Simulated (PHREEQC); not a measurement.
0.7 g of hydrous ferric oxide (600 m²/g; 0.2 weak and 0.005 strong sites per Fe, Dzombak-Morel constants, diffuse double layer) in 1 kg of water with 0.005 mol/kgw of an inert sodium salt and 1.9e-06 mol/kgw Na2SO4, 1.2e-05 mol/kgw SrCl2 and 0.0034 mol/kgw CdCl2, at 25 °C; the pH is set by adding NaOH or the inert anion's acid. Oxygen alone is held at its pressure in air (log pO2 = -0.68). The system is closed to CO2. Precipitation was switched off in this run.

The numbers come from PHREEQC with the ion-association model, wateq4f.dat.

Q: Predict S sorbed (%), Cd sorbed (%), surface charge σ (C/m²) at pH = 5, 9.67, 10.33.

A: 
```csv
pH,S sorbed (%),Cd sorbed (%),surface charge σ (C/m²)
5,99.8,0.5,0.125
9.67,1.2,25.6,0.031
10.33,0.2,25.1,0.023
```

Along this series the solution becomes supersaturated in solids that the run did not let form, among them Cd(OH)2, CdOHCl. The oxide is taken as insoluble; below pH 4 it would dissolve.
